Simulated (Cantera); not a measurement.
Cantera with NASA thermochemical tables; ideal gases at 1 bar, condensed phases pure. Values are per mole of reaction as written; species without (g) are pure solids or liquids, kept so even where they would boil at 1 bar.

2 NO₂(g) + 4 Hg(g) + 3 H₂(g) → 2 NH₃(g) + 4 HgO, with ΔH° = -768.9 kJ and ΔS° = -905.6 J/K at 300 K.

Problem. How far is the shortcut ΔG° ≈ ΔH°(300 K) − T·ΔS°(300 K) from the full temperature-dependent value at 725, 750, 775, 800, 825, 850, 875, 900, 925, 950 K?

Solution. 
```
T (K)  shortcut (kJ)  full (kJ)  difference (kJ)  difference in log10 K
-----  -------------  ---------  ---------------  ---------------------
725           -112.4     -116.8              4.4                  -0.32
750            -89.7      -94.8              5.1                  -0.35
775            -67.1      -72.9              5.8                  -0.39
800            -44.5      -51.0              6.5                  -0.43
825            -21.8      -29.1              7.3                  -0.46
850              0.8       -7.3              8.1                  -0.50
875             23.5       14.4              9.0                  -0.54
900             46.1       36.2              9.9                  -0.58
925             68.7       57.8             10.9                  -0.62
950             91.4       79.5             11.9                  -0.66
```
The shortcut ignores the heat-capacity change of the reaction.
